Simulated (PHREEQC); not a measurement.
Part of a PHREEQC output (ion-association model, phreeqc.dat) (species under 1e-09 mol/kgw left out):

```
Initial solution 1.

-----------------------------Solution composition------------------------------

	Elements           Molality       Moles

	Ca                1.300e-02   1.300e-02
	Cl                1.140e-01   1.140e-01
	Na                6.080e-01   6.080e-01
	P                 2.600e-01   2.600e-01

----------------------------Description of solution----------------------------

                                       pH  =   8.247      Charge balance
                                       pe  =   4.000
    Specific Conductance (µS/cm,  25°C)  = 33813
                        Density (g/cm³)  =   1.03230
                               Volume (L)  =   1.01085
                        Activity of water  =   0.984
                 Ionic strength (mol/kgw)  =   7.692e-01
                       Mass of water (kg)  =   1.000e+00
                 Total alkalinity (eq/kg)  =   2.600e-01
                       Temperature (°C)  =  25.00
                  Electrical balance (eq)  =   1.248e-12
 Percent error, 100*(Cat-|An|)/(Cat+|An|)  =   0.00
                               Iterations  =  10
                                  Total H  = 1.112724e+02
                                  Total O  = 5.654622e+01

----------------------------Distribution of species----------------------------

                                               Log       Log       Log    mole V
   Species          Molality    Activity  Molality  Activity     Gamma  cm³/mol

   OH-             2.935e-06   1.758e-06    -5.532    -5.755    -0.223     -2.47
   H+              7.548e-09   5.667e-09    -8.122    -8.247    -0.124      0.00
   H2O             5.551e+01   9.840e-01     1.744    -0.007     0.000     18.07
Ca            1.300e-02
   CaHPO4          6.527e-03   7.792e-03    -2.185    -2.108     0.077     (0)
   CaPO4-          4.867e-03   3.253e-03    -2.313    -2.488    -0.175     (0)
   Ca+2            1.556e-03   3.852e-04    -2.808    -3.414    -0.606    -16.62
   CaH2PO4+        4.966e-05   3.319e-05    -4.304    -4.479    -0.175     (0)
   CaOH+           1.465e-08   1.110e-08    -7.834    -7.955    -0.121     (0)
Cl            1.140e-01
   Cl-             1.140e-01   7.101e-02    -0.943    -1.149    -0.206     18.84
Na            6.080e-01
   Na+             5.643e-01   4.064e-01    -0.249    -0.391    -0.143     -0.44
   NaHPO4-         4.374e-02   2.923e-02    -1.359    -1.534    -0.175     88.23
P             2.600e-01
   HPO4-2          1.996e-01   3.689e-02    -0.700    -1.433    -0.733      9.90
   NaHPO4-         4.374e-02   2.923e-02    -1.359    -1.534    -0.175     88.23
   CaHPO4          6.527e-03   7.792e-03    -2.185    -2.108     0.077     (0)
   H2PO4-          5.039e-03   3.367e-03    -2.298    -2.473    -0.175     34.88
   CaPO4-          4.867e-03   3.253e-03    -2.313    -2.488    -0.175     (0)
   PO4-3           2.177e-04   2.935e-06    -3.662    -5.532    -1.870    -16.82
   CaH2PO4+        4.966e-05   3.319e-05    -4.304    -4.479    -0.175     (0)
   H3PO4           2.354e-09   2.810e-09    -8.628    -8.551     0.077     47.41

------------------------------Saturation indices-------------------------------

  Phase               SI** log IAP   log K(298 K,   1 atm)

  H2(g)           -24.54    -27.64   -3.10  H2
  H2O(g)           -1.51     -0.01    1.50  H2O
  Halite           -3.11     -1.54    1.57  NaCl
  Hydroxyapatite   15.03     11.61   -3.42  Ca5(PO4)3OH
  O2(g)           -34.22    -37.11   -2.89  O2

**For a gas, SI = log10(fugacity). Fugacity = pressure * phi / 1 atm.
  For ideal gases, phi = 1.
```

### Question
What share of the Na does its main species hold, and what mean charge does dissolved Na carry?

### Answer
Na+ holds 93 % of the Na; over all its species the charge per Na is 0.86.

This is a speciation only: nothing precipitates in the calculation. The solution is supersaturated, for example in Hydroxyapatite, so a real one may precipitate; this is no full list. Ionic strength above about 0.7 mol/kgw puts this run outside the model's range. Rows of some solids may be left out of the saturation table. The pe isn't typed and stays at its default of 4, so the indices of metals, sulfur and redox gases mean little. The printed conductance leaves out ions that have no diffusion coefficient in the database.
